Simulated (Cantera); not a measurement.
A closed system holds: 1 mol C2F6, 0.036 mol HCl, 0.36 mol F2, equilibrated at 383 Torr.

These are equilibrium values from Cantera (NASA tables, ideal gas, pure condensed phases), not measurements of a reactor. Candidate condensed phases: C, C6H6, C7H8, C8H18; 118 gas species. The feed counts by its element totals alone. The tables' values for C2F4 are old estimates; treat these amounts as uncertain. Gases not in the tables: C2F6 and larger saturated fluorocarbons. The numbers say what is thermodynamically allowed, not how fast it happens. All values below are at 2575 °C.

Base state: F 0.450, CF2 0.371, CF4 0.122, CF3 0.0278, CF 0.0101, HF 0.00955, Cl 0.00947, ClF 6.50e-5 (mole fractions); condensed: gas only.

What changes in the equilibrium state with this change: pressure from 383 Torr to 285 Torr?


| species | before | after |
|---|---|---|
| F | 0.450 | 0.489 |
| CF2 | 0.371 | 0.376 |
| CF4 | 0.122 | 0.0812 |
| CF | 0.0101 | 0.0126 |
| CF3 | 0.0278 | 0.0228 |
| CClF3 | 1.39e-5 | 7.95e-6 |
| ClF | 6.50e-5 | 4.90e-5 |
| C2F4 | 2.76e-5 | 2.12e-5 |
| C2F2 | 3.56e-5 | 4.17e-5 |
